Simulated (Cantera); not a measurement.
A perfectly stirred reactor is fed with CH₂O : O₂ : N₂ = 0.0049 : 0.0088 : 1 (molar parts), equivalence ratio 0.56, at 1650 Torr; it is held at 1250 K, and followed from long to short residence time.

Detailed kinetics in Cantera: GRI-Mech 3.0 (53 species, 325 reactions).

Task: Predict: x(CH₂O) at τ = 0.330 s; x(O₂) at τ = 0.330 s; x(H₂O₂) at τ = 0.330 s; x(CH₂O) at τ = 29.0 ms; x(O₂) at τ = 29.0 ms; x(H₂O₂) at τ = 29.0 ms.

Result: 
- x(CH₂O) at τ = 0.330 s: 2.10e-6
- x(O₂) at τ = 0.330 s: 0.00393
- x(H₂O₂) at τ = 0.330 s: 2.10e-8
- x(CH₂O) at τ = 29.0 ms: 7.64e-6
- x(O₂) at τ = 29.0 ms: 0.00423
- x(H₂O₂) at τ = 29.0 ms: 8.30e-8
